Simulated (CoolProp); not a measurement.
The fluid at 298.15 K and 2.48 MPa flows at 2.6 m/s in a round tube of 2 mm bore and 45 µm roughness, fully developed (64/Re and Nu = 3.66 if laminar; Colebrook and Gnielinski if turbulent). The same conditions are run with several fluids, on thermodynamics alone (safety and materials aside).

Model: reference Helmholtz-energy equation of state of each fluid (nitrogen: Span 2000; CF4 (R14): Platzer 1990; CHF3 (R23): Penoncello 2003; methane: Setzmann 1991; ethane: Bücker 2006), in CoolProp. The equations of Platzer and Polt are older, rougher fits.

```
fluid       Reynolds number  Darcy friction factor  pressure drop (Pa/m)  heat-transfer coefficient (W/(m² K))  mass flow (kg/h)
----------  ---------------  ---------------------  --------------------  ------------------------------------  ----------------
nitrogen               8050                 0.0551                  2620                                   594        (withheld)
CF4 (R14)        (withheld)                 0.0522                  8550                                  1370              2.85
CHF3 (R23)            29700                 0.0521                  7900                            (withheld)              2.64
methane          (withheld)                 0.0554                  1570                                   750             0.493
ethane           (withheld)                 0.0527                  3440                                  1490        (withheld)
```

Task: Complete the blanks.

Result: 
- nitrogen, mass flow (kg/h): 0.827
- CF4 (R14), Reynolds number: 26800
- CHF3 (R23), heat-transfer coefficient (W/(m² K)): 1620
- methane, Reynolds number: 7530
- ethane, Reynolds number: 19500
- ethane, mass flow (kg/h): 1.13

Transport values come from each fluid's own correlations; those of CF4 (R14) are estimates that may be off by 10 % or more.
